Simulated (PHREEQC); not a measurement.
PHREEQC input (ion-association model, phreeqc.dat):

```
SOLUTION 1
  temp 33
  units mmol/kgw
  pH 7 charge
  F 18.084
  N(-3) 0.042
  Cl 24
END
```

Output (species under 1e-10 mol/kgw left out):

```
Initial solution 1.

-----------------------------Solution composition------------------------------

	Elements           Molality       Moles

	Cl                2.400e-02   2.400e-02
	F                 1.808e-02   1.808e-02
	N(-3)             4.200e-05   4.200e-05

----------------------------Description of solution----------------------------

                                       pH  =   1.665      Charge balance
                                       pe  =   4.000
    Specific Conductance (µS/cm,  33°C)  = 11172
                        Density (g/cm³)  =   0.99527
                               Volume (L)  =   1.00599
                        Activity of water  =   0.999
                 Ionic strength (mol/kgw)  =   2.459e-02
                       Mass of water (kg)  =   1.000e+00
                 Total alkalinity (eq/kg)  =  -4.204e-02
                       Temperature (°C)  =  33.00
                  Electrical balance (eq)  =  -5.718e-13
 Percent error, 100*(Cat-|An|)/(Cat+|An|)  =  -0.00
                               Iterations  =   8
                                  Total H  = 1.110546e+02
                                  Total O  = 5.550622e+01

----------------------------Distribution of species----------------------------

                                               Log       Log       Log    mole V
   Species          Molality    Activity  Molality  Activity     Gamma  cm³/mol

   H+              2.455e-02   2.161e-02    -1.610    -1.665    -0.055      0.00
   H2O             5.551e+01   9.989e-01     1.744    -0.000     0.000     18.11
Cl            2.400e-02
   Cl-             2.400e-02   2.053e-02    -1.620    -1.688    -0.068     18.36
F             1.808e-02
   HF              1.746e-02   1.756e-02    -1.758    -1.756     0.002     12.83
   F-              5.482e-04   4.680e-04    -3.261    -3.330    -0.069     -1.16
   HF2-            3.878e-05   3.329e-05    -4.411    -4.478    -0.066     22.48
N(-3)         4.200e-05
   NH4+            4.200e-05   3.560e-05    -4.377    -4.449    -0.072     18.26

------------------------------Saturation indices-------------------------------

  Phase               SI** log IAP   log K(306 K,   1 atm)

  H2(g)           -11.40    -14.51   -3.12  H2
  H2O(g)           -1.30     -0.00    1.30  H2O
  NH3(g)          -13.42    -11.79    1.63  NH3
  O2(g)           -57.89    -60.84   -2.95  O2

**For a gas, SI = log10(fugacity). Fugacity = pressure * phi / 1 atm.
  For ideal gases, phi = 1.
```

This is a speciation only: nothing precipitates in the calculation. Species that the database lacks are ignored. Rows of some solids may be left out of the saturation table. The pe isn't typed and stays at its default of 4, so the indices of metals, sulfur and redox gases mean little. Solids whose constants lack an enthalpy keep their 25 °C log K in the table.
